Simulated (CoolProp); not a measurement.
The fluid at 293.15 K and 0.0319 MPa is throttled through a valve to 0.00229 MPa with no heat exchange. The same conditions are run with several fluids, on thermodynamics alone (safety and materials aside).

Model: reference Helmholtz-energy equation of state of each fluid (c-C4F8 (RC318): Platzer 1990; R143a: Lemmon and Jacobsen 2000; R1234yf: Lemmon 2022; R22: Kamei 1995; nitrogen: Span 2000), in CoolProp. The equations of Platzer and Polt are older, rougher fits.

| fluid | temperature change (K) | final density (kg/m³) |
|---|---|---|
| c-C4F8 (RC318) | ? | 0.188 |
| R143a | -0.6 | ? |
| R1234yf | -0.6 | 0.107 |
| R22 | ? | 0.0815 |
| nitrogen | -0.1 | 0.0263 |

What belongs in the gaps?


- c-C4F8 (RC318), temperature change (K): -0.5
- R143a, final density (kg/m³): 0.0792
- R22, temperature change (K): -0.7
